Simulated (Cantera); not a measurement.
An adiabatic, constant-volume homogeneous reactor starts with CH4 : H2 : O2 : N2 : H2O = 1 : 0.36 : 1.98 : 7.45 : 0.23 (molar parts), at 1700 K and 100000 Pa. Integrator tolerance rtol = 1e-08.

Model: GRI-Mech 3.0 (53 species, 325 reactions), integrated in Cantera.

| quantity | before | after |
|---|---|---|
| time of steepest temperature rise | 0.102 ms | 0.271 ms |
| temperature at 0.100 s | 2954 K | 2846 K |
| equilibrium temperature | 2954 K | 2846 K |
| x(CH4) at 0.100 s | <1e-12 (gas-phase equilibrium <1e-12) | <1e-12 (gas-phase equilibrium <1e-12) |
| x(H2) at 0.100 s | 0.0366 (gas-phase equilibrium 0.0366) | 0.0389 (gas-phase equilibrium 0.0389) |
| x(O2) at 0.100 s | 0.0158 (gas-phase equilibrium 0.0158) | 0.0179 (gas-phase equilibrium 0.0179) |
| x(HCO) at 0.100 s | 1.53e-7 (gas-phase equilibrium 1.53e-7) | 7.30e-8 (gas-phase equilibrium 7.30e-8) |
| x(H2O2) at 0.100 s | 4.45e-7 (gas-phase equilibrium 4.45e-7) | 2.19e-7 (gas-phase equilibrium 2.19e-7) |
| x(CH2O) at 0.100 s | 1.45e-9 (gas-phase equilibrium 1.45e-9) | 5.17e-10 (gas-phase equilibrium 5.17e-10) |
| x(H) at 0.100 s | 0.0194 (gas-phase equilibrium 0.0194) | 0.0245 (gas-phase equilibrium 0.0245) |

Problem. Name the change that produced these shifts.
(A) initial temperature 1700 to 1800 K
(B) initial temperature 1700 to 1323 K
(C) CH4 1 to 2.1 parts
(D) pressure from 100000 Pa to 34000 Pa

Solution. D, pressure from 100000 Pa to 34000 Pa
